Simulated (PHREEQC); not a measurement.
Solution (90 °C): 0.0027 mol/kgw H2S, 0.00096 mol/kgw NaHCO3 and 4.6e-05 mol/kgw NaAsO2. Closed to the air; pH follows from the charge balance.

Model: ion-association model, wateq4f.dat, run in PHREEQC.

The pH is 6.03 and the ionic strength comes out as 0.00101 mol/kgw. The total alkalinity is 1.01 meq/kg.

| species | molality | activity | log γ |
|---|---|---|---|
| H2S | 0.00195 | 0.00195 | 0.000 |
| Na+ | 0.00101 | 0.000966 | -0.018 |
| HS- | 0.000654 | 0.000628 | -0.018 |
| CO2 | 0.000654 | 0.000654 | 0.000 |
| HCO3- | 0.000306 | 0.000294 | -0.018 |
| AsS(OH)(HS)- | 4.56e-5 | 4.38e-5 | -0.018 |
| H+ | 9.68e-7 | 9.31e-7 | -0.017 |
| OH- | 4.15e-7 | 3.99e-7 | -0.018 |
| NaHCO3 | 1.60e-7 | 1.60e-7 | 0.000 |

This is a speciation only: nothing precipitates in the calculation. Complexes and solids missing from the database can't appear. At this temperature some constants are extrapolated from 25 °C, and those without enthalpy data are left unchanged. The polysulfide entries of wateq4f.dat were taken out for this run.
